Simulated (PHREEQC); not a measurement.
PHREEQC input (Pitzer model, pitzer.dat):

```
SOLUTION 1
  temp 25
  units mol/kgw
  pH 7 charge
  Cl 8.68
  Li 2.7
  Ca 2.9
  Na 0.18
END
```

Output (species under 1e-08 mol/kgw left out):

```
Initial solution 1.

-----------------------------Solution composition------------------------------

	Elements           Molality       Moles

	Ca                2.900e+00   2.900e+00
	Cl                8.680e+00   8.680e+00
	Li                2.700e+00   2.700e+00
	Na                1.800e-01   1.800e-01

----------------------------Description of solution----------------------------

                                       pH  =   4.995      Charge balance
                                       pe  =   4.000
    Specific Conductance (µS/cm,  25°C)  = 169063
                        Density (g/cm³)  =   1.25959
                               Volume (L)  =   1.14866
                        Activity of water  =   0.554
                 Ionic strength (mol/kgw)  =   1.158e+01
                       Mass of water (kg)  =   1.000e+00
                 Total alkalinity (eq/kg)  =   1.092e-14
                       Temperature (°C)  =  25.00
                  Electrical balance (eq)  =   2.233e-12
 Percent error, 100*(Cat-|An|)/(Cat+|An|)  =   0.00
                               Iterations  =  12
                         Gamma iterations  =   6
                      Osmotic coefficient  =   2.26718
                         Density of water  =   0.99704
                                  Total H  = 1.110124e+02
                                  Total O  = 5.550622e+01

----------------------------Distribution of species----------------------------

                                                    MacInnes  MacInnes
                                MacInnes       Log       Log       Log    mole V
   Species          Molality    Activity  Molality  Activity     Gamma  cm³/mol

   OH-             2.094e-07   5.540e-10    -6.679    -9.256    -2.577     11.70
   H+              2.094e-07   1.012e-05    -6.679    -4.995     1.684      0.00
   H2O             5.551e+01   5.540e-01     1.744    -0.256     0.000     18.07
Ca            2.900e+00
   Ca+2            2.900e+00   3.135e+02     0.462     2.496     2.034    -12.18
Cl            8.680e+00
   Cl-             8.680e+00   6.709e+00     0.939     0.827    -0.112     20.75
Li            2.700e+00
   Li+             2.700e+00   8.483e+01     0.431     1.929     1.497      0.17
Na            1.800e-01
   Na+             1.800e-01   1.533e+00    -0.745     0.186     0.930      2.30

------------------------------Saturation indices-------------------------------

  Phase               SI** log IAP   log K(298 K,   1 atm)

  H2O(g)           -1.76     -0.26    1.50  H2O
  Halite           -0.57      1.01    1.58  NaCl
  Portlandite     -10.83    -16.02   -5.19  Ca(OH)2

**For a gas, SI = log10(fugacity). Fugacity = pressure * phi / 1 atm.
  For ideal gases, phi = 1.
```

Precipitation was switched off in this run. Species that the database lacks are ignored. Rows of some solids may be left out of the saturation table. The pe isn't typed and stays at its default of 4, so the indices of metals, sulfur and redox gases mean little.
